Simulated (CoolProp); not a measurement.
A single-stage vapour-compression cycle with the fluid: evaporating at 210.15 K (dew point), condensing at 271.15 K (bubble point), superheat 10 K, subcooling 8 K, compressor efficiency 0.6, no pressure losses. The same conditions are run with several fluids, on thermodynamics alone (safety and materials aside).

Model: reference Helmholtz-energy equation of state of each fluid (R1234yf: Lemmon 2022; R143a: Lemmon and Jacobsen 2000; R1123: Akasaka 2020; C3F8 (R218): Lemmon 2006), in CoolProp.

| fluid | cooling COP | pressure ratio | discharge temperature (K) | refrigerating effect (kJ/kg) | volumetric capacity (kJ/m³) |
|---|---|---|---|---|---|
| R1234yf | ___ | 16.8 | 324.4 | 141 | ___ |
| R143a | ___ | 12.9 | 342.5 | 173 | 366 |
| R1123 | 1.62 | 11.1 | ___ | 163 | 694 |
| C3F8 (R218) | ___ | ___ | 289.3 | ___ | ___ |

Question: Complete the blanks.

Answer: 
- R1234yf, cooling COP: 1.68
- R1234yf, volumetric capacity (kJ/m³): 156
- R143a, cooling COP: 1.66
- R1123, discharge temperature (K): 350.6
- C3F8 (R218), cooling COP: 1.51
- C3F8 (R218), pressure ratio: 15.0
- C3F8 (R218), refrigerating effect (kJ/kg): 68.8
- C3F8 (R218), volumetric capacity (kJ/m³): 186
